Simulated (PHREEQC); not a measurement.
Part of a PHREEQC output (ion-association model, phreeqc.dat) (species under 1e-09 mol/kgw left out):

```
Initial solution 1.

-----------------------------Solution composition------------------------------

	Elements           Molality       Moles

	B                 4.200e-04   4.200e-04
	F                 7.452e-03   7.452e-03
	N(-3)             2.824e-03   2.824e-03
	S(6)              1.000e-04   1.000e-04
	Si                6.200e-05   6.200e-05

----------------------------Description of solution----------------------------

                                       pH  =   3.152      Charge balance
                                       pe  =   4.000
    Specific Conductance (µS/cm,  25°C)  = 615
                        Density (g/cm³)  =   0.99717
                               Volume (L)  =   1.00306
                        Activity of water  =   1.000
                 Ionic strength (mol/kgw)  =   3.723e-03
                       Mass of water (kg)  =   1.000e+00
                 Total alkalinity (eq/kg)  =  -4.828e-03
                       Temperature (°C)  =  25.00
                  Electrical balance (eq)  =  -8.088e-14
 Percent error, 100*(Cat-|An|)/(Cat+|An|)  =  -0.00
                               Iterations  =  18
                                  Total H  = 1.110277e+02
                                  Total O  = 5.550692e+01

----------------------------Distribution of species----------------------------

                                               Log       Log       Log    mole V
   Species          Molality    Activity  Molality  Activity     Gamma  cm³/mol

   H+              7.481e-04   7.040e-04    -3.126    -3.152    -0.026      0.00
   H2O             5.551e+01   9.998e-01     1.744    -0.000     0.000     18.07
B             4.200e-04
   BF4-            2.878e-04   2.694e-04    -3.541    -3.570    -0.029     (0)
   H3BO3           7.693e-05   7.700e-05    -4.114    -4.114     0.000     39.23
   BF3OH-          3.726e-05   3.487e-05    -4.429    -4.458    -0.029     (0)
   BF2(OH)2-       1.792e-05   1.677e-05    -4.747    -4.775    -0.029     (0)
   BF(OH)3-        8.820e-08   8.255e-08    -7.055    -7.083    -0.029     (0)
F             7.452e-03
   F-              2.879e-03   2.693e-03    -2.541    -2.570    -0.029     -1.29
   HF              2.841e-03   2.843e-03    -2.547    -2.546     0.000     12.50
   BF4-            2.878e-04   2.694e-04    -3.541    -3.570    -0.029     (0)
   SiF6-2          6.167e-05   4.752e-05    -4.210    -4.323    -0.113     42.68
   BF3OH-          3.726e-05   3.487e-05    -4.429    -4.458    -0.029     (0)
   HF2-            3.139e-05   2.938e-05    -4.503    -4.532    -0.029     22.09
   BF2(OH)2-       1.792e-05   1.677e-05    -4.747    -4.775    -0.029     (0)
   BF(OH)3-        8.820e-08   8.255e-08    -7.055    -7.083    -0.029     (0)
N(-3)         2.824e-03
   NH4+            2.821e-03   2.635e-03    -2.550    -2.579    -0.030     17.99
   NH4SO4-         2.577e-06   2.412e-06    -5.589    -5.618    -0.029     37.65
   NH3             2.131e-09   2.133e-09    -8.671    -8.671     0.000     24.42
S(6)          1.000e-04
   SO4-2           9.223e-05   7.105e-05    -4.035    -4.148    -0.113     14.62
   HSO4-           5.196e-06   4.863e-06    -5.284    -5.313    -0.029     40.30
   NH4SO4-         2.577e-06   2.412e-06    -5.589    -5.618    -0.029     37.65
Si            6.200e-05
   SiF6-2          6.167e-05   4.752e-05    -4.210    -4.323    -0.113     42.68
   H4SiO4          3.346e-07   3.349e-07    -6.475    -6.475     0.000     52.08

------------------------------Saturation indices-------------------------------

  Phase               SI** log IAP   log K(298 K,   1 atm)

  Chalcedony       -2.92     -6.47   -3.55  SiO2
  H2(g)           -14.35    -17.45   -3.10  H2
  H2O(g)           -1.50     -0.00    1.50  H2O
  NH3(g)          -10.47     -8.67    1.80  NH3
  O2(g)           -54.58    -57.47   -2.89  O2
  Quartz           -2.49     -6.47   -3.98  SiO2
  SiO2(a)          -3.76     -6.47   -2.71  SiO2

**For a gas, SI = log10(fugacity). Fugacity = pressure * phi / 1 atm.
  For ideal gases, phi = 1.
```

Question: What share of the F does its main species hold, and what mean charge does dissolved F carry?

Answer: F- holds 39 % of the F; over all its species the charge per F is -0.45.

No solid was allowed to form. Complexes and solids missing from the database can't appear. SiF6-2 is the database's only silicon fluoride. Real BF4- forms and hydrolyses slowly; the run takes it at equilibrium. Rows of some solids may be left out of the saturation table. The pe isn't typed and stays at its default of 4, so the indices of metals, sulfur and redox gases mean little. The printed conductance leaves out ions that have no diffusion coefficient in the database.
